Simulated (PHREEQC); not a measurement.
PHREEQC input (ion-association model, phreeqc.dat):

```
SOLUTION 1
  temp 20
  units mmol/kgw
  pH 7 charge
  N(5) 32
  Cu(2) 16
  B 2.2
  F 8.8
END
```

Output (species under 1e-08 mol/kgw left out):

```
Initial solution 1.

-----------------------------Solution composition------------------------------

	Elements           Molality       Moles

	B                 2.200e-03   2.200e-03
	Cu(2)             1.600e-02   1.600e-02
	F                 8.800e-03   8.800e-03
	N(5)              3.200e-02   3.200e-02

----------------------------Description of solution----------------------------

                                       pH  =   2.664      Charge balance
                                       pe  =   4.000
    Specific Conductance (µS/cm,  20°C)  = 3676
                        Density (g/cm³)  =   1.00086
                               Volume (L)  =   1.00238
                        Activity of water  =   0.999
                 Ionic strength (mol/kgw)  =   5.026e-02
                       Mass of water (kg)  =   1.000e+00
                 Total alkalinity (eq/kg)  =  -8.800e-03
                       Temperature (°C)  =  20.00
                  Electrical balance (eq)  =   4.492e-13
 Percent error, 100*(Cat-|An|)/(Cat+|An|)  =   0.00
                               Iterations  =   8
                                  Total H  = 1.110203e+02
                                  Total O  = 5.560507e+01

----------------------------Distribution of species----------------------------

                                               Log       Log       Log    mole V
   Species          Molality    Activity  Molality  Activity     Gamma  cm³/mol

   H+              2.539e-03   2.170e-03    -2.595    -2.664    -0.068      0.00
   H2O             5.551e+01   9.990e-01     1.744    -0.000     0.000     18.05
B             2.200e-03
   BF4-            1.129e-03   9.280e-04    -2.947    -3.032    -0.085     (0)
   H3BO3           8.547e-04   8.647e-04    -3.068    -3.063     0.005     38.83
   BF3OH-          1.491e-04   1.226e-04    -3.826    -3.911    -0.085     (0)
   BF2(OH)2-       6.715e-05   5.521e-05    -4.173    -4.258    -0.085     (0)
   BF(OH)3-        3.373e-07   2.774e-07    -6.472    -6.557    -0.085     (0)
Cu(2)         1.600e-02
   Cu+2            1.586e-02   7.684e-03    -1.800    -2.114    -0.315    -26.10
   CuF+            1.379e-04   1.134e-04    -3.860    -3.945    -0.085     (0)
   CuOH+           4.329e-08   3.538e-08    -7.364    -7.451    -0.088     (0)
F             8.800e-03
   HF              2.500e-03   2.529e-03    -2.602    -2.597     0.005     12.26
   BF4-            1.129e-03   9.280e-04    -2.947    -3.032    -0.085     (0)
   F-              1.046e-03   8.498e-04    -2.980    -3.071    -0.090     -1.21
   BF3OH-          1.491e-04   1.226e-04    -3.826    -3.911    -0.085     (0)
   CuF+            1.379e-04   1.134e-04    -3.860    -3.945    -0.085     (0)
   BF2(OH)2-       6.715e-05   5.521e-05    -4.173    -4.258    -0.085     (0)
   HF2-            9.619e-06   7.909e-06    -5.017    -5.102    -0.085     21.98
   BF(OH)3-        3.373e-07   2.774e-07    -6.472    -6.557    -0.085     (0)
N(5)          3.200e-02
   NO3-            3.200e-02   2.584e-02    -1.495    -1.588    -0.093     29.16

------------------------------Saturation indices-------------------------------

  Phase               SI** log IAP   log K(293 K,   1 atm)

  H2(g)           -13.37    -16.46   -3.09  H2
  H2O(g)           -1.63     -0.00    1.63  H2O
  O2(g)           -58.26    -61.11   -2.85  O2

**For a gas, SI = log10(fugacity). Fugacity = pressure * phi / 1 atm.
  For ideal gases, phi = 1.
```

Precipitation was switched off in this run. Real BF4- forms and hydrolyses slowly; the run takes it at equilibrium. Rows of some solids may be left out of the saturation table. The pe isn't typed and stays at its default of 4, so the indices of metals, sulfur and redox gases mean little. The printed conductance leaves out ions that have no diffusion coefficient in the database.
